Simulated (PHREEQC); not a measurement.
PHREEQC input (ion-association model, wateq4f.dat):

```
SOLUTION_MASTER_SPECIES
  An  An-  0  An  62.0  # stands for a non-complexing anion
SOLUTION_SPECIES
  An- = An-
    -log_k 0
    -gamma 3.0 0
PHASES
  Fix_H+
    H+ = H+
    -log_k 0
SOLUTION 1
  temp 25
  units mmol/kgw
  pH 7 charge
  Cl 0.046
  Ca 0.021
  B 0.02
  Cd 0.002
  Na 50
  An 50
END
SELECTED_OUTPUT 1
  -reset false
  -pH true
  -pe true
  -ionic_strength true
  -water true
  -totals B Ca Cd Cl Na
  -molalities Hfo_wOH Hfo_wOH2+ Hfo_wO- Hfo_sOH Hfo_sOH2+ Hfo_sO- Hfo_sOHCa+2 Hfo_wOCa+ Hfo_wH2BO3 Hfo_sOCd+
    Hfo_wOCd+
  -saturation_indices Portlandite Cd(OH)2 CdOHCl Halite
USER_PUNCH 1
  -headings sigma psi
  10 PUNCH EDL("sigma", "Hfo"), EDL("psi", "Hfo")
PRINT
  -reset false
USE solution 1
SURFACE 1
  Hfo_wOH 5.61798e-05 600 0.025
  Hfo_sOH 1.40449e-06
EQUILIBRIUM_PHASES 1
  Fix_H+ -4 HAn 10
    -force_equality true
  O2(g) -0.68 10
END
# ... the last block is repeated for the other 12 points of pH, with NaOH or the acid as the point needs
```

Selected output (columns that matter, 13 of 13 rows; pH added in front):

```
pH	mu	B	Ca	Cd	Na	m_Hfo_wOH	m_Hfo_wOH2+	m_Hfo_wO-	si_Portlandite	si_Cd(OH)2	si_CdOHCl	si_Halite	sigma	psi
4	0.050209	1.9999e-05	2.1e-05	2e-06	0.05	1.1483e-05	4.4628e-05	6.7684e-08	-19.805	-11.694	-9.9907	-7.395	0.29382	0.15975
4.67	0.050111	1.9998e-05	2.1e-05	1.9997e-06	0.05	2.2369e-05	3.3466e-05	3.4253e-07	-18.465	-10.354	-9.3204	-7.3948	0.21841	0.14464
5.33	0.050086	1.9997e-05	2.1e-05	1.9963e-06	0.05	3.1992e-05	2.3173e-05	1.0118e-06	-17.145	-9.0345	-8.6611	-7.3948	0.14614	0.12423
6	0.050077	1.9997e-05	2.1e-05	1.9488e-06	0.05	3.8395e-05	1.5619e-05	2.1622e-06	-15.805	-7.705	-8.0016	-7.3948	0.088985	0.099419
6.67	0.050072	1.9996e-05	2.0997e-05	1.5552e-06	0.05	4.1684e-05	1.0794e-05	3.6878e-06	-14.465	-6.4631	-7.4296	-7.3948	0.049395	0.071389
7.33	0.050067	1.9996e-05	2.0989e-05	8.2329e-07	0.05	4.2881e-05	7.8238e-06	5.3842e-06	-13.145	-5.4196	-7.0461	-7.3947	0.023475	0.041341
8	0.050069	1.9997e-05	2.0932e-05	2.5699e-07	0.050005	4.2719e-05	5.9231e-06	7.0582e-06	-11.806	-4.5868	-6.8834	-7.3947	0.004497	0.0087595
8.67	0.050078	1.9997e-05	2.0199e-05	2.8782e-08	0.050018	4.135e-05	4.288e-06	9.1346e-06	-10.482	-4.2052	-7.1717	-7.3946	-0.012381	-0.023413
9.33	0.050102	1.9999e-05	1.5764e-05	4.3119e-09	0.050057	3.4497e-05	1.966e-06	1.3867e-05	-9.2695	-3.7449	-7.3715	-7.3943	-0.02757	-0.047077
10	0.050198	2e-05	8.2011e-06	1.3066e-09	0.050177	2.053e-05	4.4298e-07	2.1796e-05	-8.2139	-3.1003	-7.3969	-7.3934	-0.03977	-0.061759
10.67	0.050649	2e-05	3.2695e-06	1.4512e-09	0.050644	9.4314e-06	7.1926e-08	2.8331e-05	-7.2758	-2.3725	-7.3394	-7.3899	-0.053379	-0.074673
11.33	0.052717	2e-05	1.4044e-06	6.4293e-09	0.052718	3.5976e-06	9.162e-09	3.2363e-05	-6.3341	-1.5474	-7.1757	-7.3751	-0.068622	-0.085538
12	0.062624	2e-05	1.0465e-06	7.5018e-08	0.062627	9.8667e-07	6.4298e-10	3.4685e-05	-5.1709	-0.4857	-6.7902	-7.312	-0.082325	-0.090155
```
